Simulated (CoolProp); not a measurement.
A single-stage vapour-compression cycle with the fluid: evaporating at 319.15 K (dew point), condensing at 383.15 K (bubble point), superheat 0 K, subcooling 8 K, compressor efficiency 0.8, no pressure losses. The same conditions are run with several fluids, on thermodynamics alone (safety and materials aside).

Values from CoolProp's reference Helmholtz-energy equation of state of each fluid (isobutane: Bücker 2006; isopentane: Lemmon 2006; n-perfluorohexane: Gao 2022; n-heptane: Span 2003; R123: Younglove 1994; cis-2-butene: Lemmon 2005).

Problem. Rank isobutane, isopentane, n-perfluorohexane, n-heptane, R123, cis-2-butene by cooling COP, highest first.

Solution. n-heptane (3.06), R123 (3.03), cis-2-butene (2.94), isopentane (2.84), isobutane (2.39), n-perfluorohexane (1.76)

| fluid | pressure ratio | discharge temperature (K) | refrigerating effect (kJ/kg) | volumetric capacity (kJ/m³) |
|---|---|---|---|---|
| isobutane | 3.84 | 383.2 | 144 | 2300 |
| isopentane | 4.88 | 383.2 | 185 | 982 |
| n-perfluorohexane | 6.64 | 383.2 | 24.4 | 223 |
| n-heptane | 8.81 | 383.1 | 215 | 132 |
| R123 | 5.20 | 383.2 | 101 | 1170 |
| cis-2-butene | 4.31 | 387.2 | 227 | 2140 |

The compression ends wet for: isobutane; isopentane; n-perfluorohexane; n-heptane; R123.
